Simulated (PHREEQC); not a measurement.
Dissolve 0.054 mol/kgw Pb(NO3)2, 0.00012 mol/kgw MgSO4, 0.029 mol/kgw NaH2PO4 and 4.3e-05 mol/kgw NaCl at 25 °C. Closed to the air; pH follows from the charge balance.

The numbers come from PHREEQC with the ion-association model, wateq4f.dat.

No solid was allowed to form.

Question: Estimate the pH, ionic strength.

Answer: pH 4.45; ionic strength 0.159 mol/kgw.

Question: In which forms is N present?

Answer: NO3- 85 %, PbNO3+ 15 % of the N.

The solution is supersaturated, for example in Clpyromorphite, Hxypyromorphite, so a real one may precipitate; this is no full list. Complexes and solids missing from the database can't appear. H3PO4, which wateq4f.dat lacks, is added to it with the constant of phreeqc.dat. The database has no phosphate complexes of Pb.
